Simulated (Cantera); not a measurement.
# Thermodynamics of carbothermic reduction, feed SiO2 + CO

Charge: 1 mol SiO2, a varied amount of CO, held at 0.00133 bar.

Cantera equilibrium calculation (NASA polynomials, part measured and part estimated; ideal gas, pure solids and liquids). Candidate condensed phases: C, Si, SiC, SiO2; 20 gas species. The tables hold silica as quartz up to 1696 K and as liquid above; real silica turns to tridymite and cristobalite and melts near 1996 K. The numbers say what is thermodynamically allowed, not how fast it happens.

Task: Map the stable condensed phases over T = 875, 1025, 1175, 1325, 1475, 1625, 1775, 1925, 2075, 2225 °C and n(CO) in mol = 0.96, 2.1, 3.1, 4.2, 5.3, 6.4, 7.5.

Result: 
```
T in °C \ n(CO) in mol
         0.96  2.1  3.1  4.2  5.3  6.4  7.5
   2225     A    A    A    A    A    A    A
   2075     A    A    A    A    A    A    A
   1925     B    B    A    A    A    A    A
   1775     B    B    B    B    B    B    A
   1625     B    B    B    B    B    B    B
   1475     B    B    B    B    B    B    B
   1325     B    B    B    B    B    B    B
   1175     B    B    B    B    B    B    B
   1025     B    B    B    B    B    B    B
    875     B    B    B    B    B    B    B
```
A: gas only; B: SiO2.
